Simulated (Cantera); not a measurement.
Source: NASA polynomial tables (part measured, part estimated), evaluated in Cantera. Values are per mole of reaction as written; species without (g) are pure solids or liquids, kept so even where they would boil at 1 bar. TiO: taken at fixed stoichiometry.

3 Ti4O7 + 2 N(g) ⇌ 4 Ti3O5 + N2O(g)

| T (K) | ΔH° (kJ) | ΔS° (J/K) | ΔG° (kJ) | log10 K | condensed phases |
|---|---|---|---|---|---|
| 300 | -486.8 | -165.5 | -437.2 | 76.12 | Ti4O7(s), Ti3O5(s) |
| 1475 | -460.1 | -83.6 | -336.9 | 11.93 | Ti4O7(s), Ti3O5(s) |
| 1575 | -456.8 | -81.4 | -328.6 | 10.90 | Ti4O7(s), Ti3O5(s) |
| 1675 | (withheld) | (withheld) | (withheld) | (withheld) | Ti4O7(s), Ti3O5(s) |
| 1775 | -445.7 | -74.7 | -313.0 | 9.21 | Ti4O7(s), Ti3O5(s) |
| 1875 | (withheld) | (withheld) | (withheld) | (withheld) | Ti4O7(s), Ti3O5(s) |
| 1975 | -1110.2 | -415.2 | -290.2 | 7.68 | Ti4O7(l), Ti3O5(s) |
| 2075 | (withheld) | (withheld) | (withheld) | (withheld) | Ti4O7(l), Ti3O5(l) |
| 2175 | (withheld) | (withheld) | (withheld) | (withheld) | Ti4O7(l), Ti3O5(l) |
| 2275 | -430.4 | -83.5 | -240.4 | 5.52 | Ti4O7(l), Ti3O5(l) |

Q: Some entries are withheld; supply them.

A: 
- 1675, ΔH° (kJ): -452.0
- 1675, ΔS° (J/K): -78.4
- 1675, ΔG° (kJ): -320.7
- 1675, log10 K: 10.00
- 1875, ΔH° (kJ): -437.9
- 1875, ΔS° (J/K): -70.5
- 1875, ΔG° (kJ): -305.7
- 1875, log10 K: 8.52
- 2075, ΔH° (kJ): -427.7
- 2075, ΔS° (J/K): -82.3
- 2075, ΔG° (kJ): -256.9
- 2075, log10 K: 6.47
- 2175, ΔH° (kJ): -429.1
- 2175, ΔS° (J/K): -82.9
- 2175, ΔG° (kJ): -248.7
- 2175, log10 K: 5.97
